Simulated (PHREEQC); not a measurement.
PHREEQC input (ion-association model, wateq4f.dat):

```
SOLUTION 1
  temp 60
  units mol/kgw
  pH 7 charge
  Br 0.1
  Li 0.1
  Cl 0.180132
  Sr 6.6e-05
  Na 0.18
END
```

Output:

```
Initial solution 1.

-----------------------------Solution composition------------------------------

	Elements           Molality       Moles

	Br                1.000e-01   1.000e-01
	Cl                1.801e-01   1.801e-01
	Li                1.000e-01   1.000e-01
	Na                1.800e-01   1.800e-01
	Sr                6.600e-05   6.600e-05

----------------------------Description of solution----------------------------

                                       pH  =   6.485      Charge balance
                                       pe  =   4.000
                        Activity of water  =   0.990
                 Ionic strength (mol/kgw)  =   2.802e-01
                       Mass of water (kg)  =   1.000e+00
                 Total alkalinity (eq/kg)  =  -2.876e-17
                       Temperature (°C)  =  60.00
                  Electrical balance (eq)  =  -1.828e-11
 Percent error, 100*(Cat-|An|)/(Cat+|An|)  =  -0.00
                               Iterations  =   4
                                  Total H  = 1.110124e+02
                                  Total O  = 5.550622e+01

----------------------------Distribution of species----------------------------

                                               Log       Log       Log    mole V
   Species          Molality    Activity  Molality  Activity     Gamma  cm³/mol

   H+              4.233e-07   3.275e-07    -6.373    -6.485    -0.111      0.00
   OH-             4.233e-07   2.807e-07    -6.373    -6.552    -0.178     (0)
   H2O             5.551e+01   9.905e-01     1.744    -0.004     0.000     18.32
Br            1.000e-01
   Br-             1.000e-01   7.193e-02    -1.000    -1.143    -0.143     (0)
Cl            1.801e-01
   Cl-             1.801e-01   1.206e-01    -0.744    -0.919    -0.174     (0)
H(0)          1.042e-24
   H2              5.212e-25   5.560e-25   -24.283   -24.255     0.028     (0)
Li            1.000e-01
   Li+             1.000e-01   7.242e-02    -1.000    -1.140    -0.140     (0)
Na            1.800e-01
   Na+             1.800e-01   1.280e-01    -0.745    -0.893    -0.148     (0)
O(0)          3.186e-34
   O2              1.593e-34   1.699e-34   -33.798   -33.770     0.028     (0)
Sr            6.600e-05
   Sr+2            6.600e-05   1.799e-05    -4.180    -4.745    -0.565     (0)
   SrOH+           3.970e-12   2.789e-12   -11.401   -11.554    -0.153     (0)

------------------------------Saturation indices-------------------------------

  Phase               SI** log IAP   log K(333 K,   1 atm)

  H2(g)           -20.97    -24.25   -3.29  H2
  H2O(g)           -0.70     -0.00    0.70  H2O
  Halite           -3.46     -1.81    1.65  NaCl
  O2(g)           -30.71    -33.77   -3.06  O2

**For a gas, SI = log10(fugacity). Fugacity = pressure * phi / 1 atm.
  For ideal gases, phi = 1.
```

Precipitation was switched off in this run. Species that the database lacks are ignored. Away from 25 °C the constants follow the database's enthalpies or fits; those with neither stay at their 25 °C values. Rows of some solids may be left out of the saturation table. The pe isn't typed and stays at its default of 4, so the indices of metals, sulfur and redox gases mean little. Solids whose constants lack an enthalpy keep their 25 °C log K in the table.
